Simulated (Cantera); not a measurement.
## Fluorocarbon and chlorocarbon gases: CCl₄ + HCl + Si

Charge: 1 mol CCl₄, 0.043 mol HCl, 0.23 mol Si, equilibrated at 1.00 bar.

Method: chemical equilibrium by Gibbs-energy minimisation in Cantera with the NASA 1993 tables (ideal gas, pure condensed phases). Candidate condensed phases: C, C₆H₆, C₇H₈, C₈H₁₈, Si, SiC; 109 gas species. The tables' values for SiCl₃ are old estimates; treat these amounts as uncertain. Gases not in the tables: chlorinated aromatics. Rates play no part.

From 1423 K to 2023 K the condensed part is C(graphite). The main Si-bearing gas is SiCl₄ throughout.

```
T (K)  log p Cl₂  log p Cl  log p SiCl₄  log p HCl  log p SiCl₃  log p C₂Cl₂  n C(graphite)
-----  ---------  --------  -----------  ---------  -----------  -----------  -------------
1423       -0.09     -1.51        -0.90      -1.63        -5.88        -5.52          1.000
1523       -0.10     -1.22        -0.91      -1.64        -5.23        -5.02          1.000
1623       -0.13     -0.96        -0.92      -1.65        -4.67        -4.60          1.000
1723       -0.17     -0.75        -0.94      -1.67        -4.17        -4.24          1.000
1823       -0.22     -0.57        -0.96      -1.69        -3.72        -3.95          0.999
1923       -0.30     -0.42        -0.99      -1.72        -3.32        -3.71          0.999
2023       -0.41     -0.30        -1.03      -1.75        -2.95        -3.53          0.998
```
log p: log10 of the partial pressure in bar; n: condensed amount in mol.
